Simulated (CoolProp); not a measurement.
The fluid at 298.15 K and 2.23 MPa is compressed adiabatically to 12.9 MPa with isentropic efficiency 0.6. The same conditions are run with several fluids, on thermodynamics alone (safety and materials aside).

Values from CoolProp's reference Helmholtz-energy equation of state of each fluid (CHF3 (R23): Penoncello 2003; ethane: Bücker 2006; C2F6 (R116): Lemmon 2006).

Q: Rank CHF3 (R23), ethane, C2F6 (R116) by work (kJ/kg), highest first.

A: ethane (211), CHF3 (R23) (93.5), C2F6 (R116) (36.3)

| fluid | final temperature (K) | final density (kg/m³) |
|---|---|---|
| CHF3 (R23) | 442.9 | 298 |
| ethane | 439.3 | 136 |
| C2F6 (R116) | 379.6 | 772 |
